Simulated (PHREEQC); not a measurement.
PHREEQC input (ion-association model, phreeqc.dat):

```
SOLUTION 1
  temp 30
  units mmol/kgw
  pH 7 charge
  Sr 1.5
END
```

Output:

```
Initial solution 1.

-----------------------------Solution composition------------------------------

	Elements           Molality       Moles

	Sr                1.500e-03   1.500e-03

----------------------------Description of solution----------------------------

                                       pH  =  11.277      Charge balance
                                       pe  =   4.000
    Specific Conductance (µS/cm,  30°C)  = 807
                        Density (g/cm³)  =   0.99586
                               Volume (L)  =   1.00434
                        Activity of water  =   1.000
                 Ionic strength (mol/kgw)  =   4.477e-03
                       Mass of water (kg)  =   1.000e+00
                 Total alkalinity (eq/kg)  =   3.000e-03
                       Temperature (°C)  =  30.00
                  Electrical balance (eq)  =  -8.885e-13
 Percent error, 100*(Cat-|An|)/(Cat+|An|)  =  -0.00
                               Iterations  =   8
                                  Total H  = 1.110154e+02
                                  Total O  = 5.550922e+01

----------------------------Distribution of species----------------------------

                                               Log       Log       Log    mole V
   Species          Molality    Activity  Molality  Activity     Gamma  cm³/mol

   OH-             2.988e-03   2.776e-03    -2.525    -2.557    -0.032     -3.91
   H+              5.649e-12   5.287e-12   -11.248   -11.277    -0.029      0.00
   H2O             5.551e+01   9.999e-01     1.744    -0.000     0.000     18.09
H(0)          3.765e-34
   H2              1.883e-34   1.885e-34   -33.725   -33.725     0.000     28.60
O(0)          9.059e-24
   O2              4.530e-24   4.534e-24   -23.344   -23.343     0.000     30.77
Sr            1.500e-03
   Sr+2            1.488e-03   1.122e-03    -2.827    -2.950    -0.123    -17.78
   SrOH+           1.168e-05   1.088e-05    -4.932    -4.963    -0.031     (0)

------------------------------Saturation indices-------------------------------

  Phase               SI** log IAP   log K(303 K,   1 atm)

  H2(g)           -30.61    -33.72   -3.11  H2
  H2O(g)           -1.38     -0.00    1.38  H2O
  O2(g)           -20.42    -23.34   -2.93  O2

**For a gas, SI = log10(fugacity). Fugacity = pressure * phi / 1 atm.
  For ideal gases, phi = 1.
```

No solid was allowed to form. Rows of some solids may be left out of the saturation table. The pe isn't typed and stays at its default of 4, so the indices of metals, sulfur and redox gases mean little.
